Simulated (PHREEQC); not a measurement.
Make-up at 20 °C: 0.01 mol/kgw H3AsO3, 0.021 mol/kgw H2SO4, 0.29 mol/kgw ZnSO4 and 0.03 mol/kgw CO2. It is in equilibrium with CO2 at log p = -3.4 (atm). Otherwise closed; pH follows from the charge balance.

Model: ion-association model, wateq4f.dat, run in PHREEQC.

**Question.** The ionic strength comes out as 0.552 mol/kgw. What activity coefficients do HSO4-, Zn+2, SO4-2, Zn(SO4)2-2, H4AsO3+ get?

**Answer.** HSO4- 0.66, Zn+2 0.24, SO4-2 0.20, Zn(SO4)2-2 0.30, H4AsO3+ 0.74.

This is a speciation only: nothing precipitates in the calculation.
